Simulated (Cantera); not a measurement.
Cantera with NASA thermochemical tables; ideal gases at 1 bar, condensed phases pure. Values are per mole of reaction as written; species without (g) are pure solids or liquids, kept so even where they would boil at 1 bar.

6 HBO₂(g) ⇌ O₃(g) + 3 B₂O₃(g) + 6 H(g)

```tsv
T (K)	ΔH° (kJ)	ΔS° (J/K)	ΔG° (kJ)	log10 K
300	[?]	[?]	[?]	[?]
423	[?]	[?]	[?]	[?]
573	2334.4	409.1	2100.0	-191.43
723	[?]	[?]	[?]	[?]
873	[?]	[?]	[?]	[?]
1023	2370.7	456.5	1903.6	-97.20
1173	2380.2	465.3	1834.5	-81.69
1323	2388.8	472.1	1764.1	-69.65
1473	2396.6	477.7	1692.9	-60.03
```

Problem. What belongs in the gaps?

Solution. 
- 300, ΔH° (kJ): 2305.9
- 300, ΔS° (J/K): 341.0
- 300, ΔG° (kJ): 2203.6
- 300, log10 K: -383.68
- 423, ΔH° (kJ): 2319.3
- 423, ΔS° (J/K): 378.4
- 423, ΔG° (kJ): 2159.2
- 423, log10 K: -266.63
- 723, ΔH° (kJ): 2347.9
- 723, ΔS° (J/K): 430.0
- 723, ΔG° (kJ): 2037.0
- 723, log10 K: -147.16
- 873, ΔH° (kJ): 2359.9
- 873, ΔS° (J/K): 445.2
- 873, ΔG° (kJ): 1971.3
- 873, log10 K: -117.95
